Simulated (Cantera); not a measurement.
What does this Cantera script print?

```python
import numpy as np
import cantera as ct

gas = ct.Solution("gri30.yaml")
gas.TPX = 475, 100000, {'C2H4': 1, 'O2': 3, 'N2': 20.7}
inlet = ct.Reservoir(gas, clone=True)
gas.equilibrate("HP")  # start burning
reactor = ct.IdealGasConstPressureReactor(gas, energy="on", clone=False)
exhaust = ct.Reservoir(gas, clone=True)
tau = [0.25, 0.099, 0.04, 0.016, 0.0066, 0.0027, 0.0011, 0.00044, 0.00018, 7.2e-05, 2.9e-05, 1.2e-05, 4.8e-06][0]
for a, b in ((inlet, reactor), (reactor, exhaust)):
    ct.MassFlowController(a, b, mdot=lambda t: reactor.mass / tau)
net = ct.ReactorNet([reactor])
show = ['C2H4', 'O2', 'C2H2', 'N2O', 'OH', 'CO2', 'CO']

rows = []
print(f"{'tau/s':>10s}{'T/K':>9s}" + "".join(f"{s:>11s}" for s in show))
for tau in [0.25, 0.099, 0.04, 0.016, 0.0066, 0.0027, 0.0011, 0.00044, 0.00018, 7.2e-05, 2.9e-05, 1.2e-05, 4.8e-06]:
    net.initial_time = 0.0
    net.advance(30 * tau)
    before = gas.X
    net.advance(40 * tau)
    drift = np.max(np.abs(gas.X - before) / (gas.X + 1e-9))
    rows.append([gas.T, *gas[show].X, drift])
    print(f"{tau:10.3e}{gas.T:9.1f}" + "".join(f"{x:11.3e}" for x in gas[show].X))
```

Output:

```
     tau/s      T/K       C2H4         O2       C2H2        N2O         OH        CO2         CO
 2.500e-01   1903.4  2.055e-06  3.350e-03  3.068e-06  1.038e-07  1.078e-03  7.469e-02  5.928e-03
 9.900e-02   1884.6  3.670e-06  4.357e-03  4.325e-06  1.135e-07  1.373e-03  7.289e-02  7.609e-03
 4.000e-02   1860.4  6.393e-06  5.601e-03  6.017e-06  1.169e-07  1.719e-03  7.070e-02  9.648e-03
 1.600e-02   1829.1  1.126e-05  7.132e-03  8.523e-06  1.157e-07  2.105e-03  6.807e-02  1.208e-02
 6.600e-03   1791.9  1.996e-05  8.863e-03  1.235e-05  1.118e-07  2.474e-03  6.516e-02  1.474e-02
 2.700e-03   1747.3  3.730e-05  1.088e-02  1.902e-05  1.069e-07  2.784e-03  6.187e-02  1.771e-02
 1.100e-03   1694.8  7.562e-05  1.334e-02  3.192e-05  1.019e-07  2.956e-03  5.790e-02  2.125e-02
 4.400e-04   1629.6  1.793e-04  1.703e-02  6.186e-05  9.674e-08  2.871e-03  5.190e-02  2.654e-02
 1.800e-04   1523.0  6.605e-04  2.576e-02  1.742e-04  8.103e-08  2.093e-03  3.861e-02  3.781e-02
 7.200e-05    475.0  4.049e-02  1.215e-01  4.024e-18  2.492e-22  7.448e-26  1.399e-16  2.114e-16
 2.900e-05    475.0  4.049e-02  1.215e-01  7.787e-21  4.823e-25  1.418e-28  2.707e-19  4.091e-19
 1.200e-05    475.0  4.049e-02  1.215e-01  4.919e-22  3.046e-26  8.941e-30  1.710e-20  2.584e-20
 4.800e-06    475.0  4.049e-02  1.215e-01  3.107e-23  1.924e-27  5.644e-31  1.080e-21  1.632e-21
```

Model: GRI-Mech 3.0 (53 species, 325 reactions), integrated in Cantera. GRI-Mech 3.0 was tuned for natural gas; its chemistry of ethylene as a main component is partial and can be far from experiment.
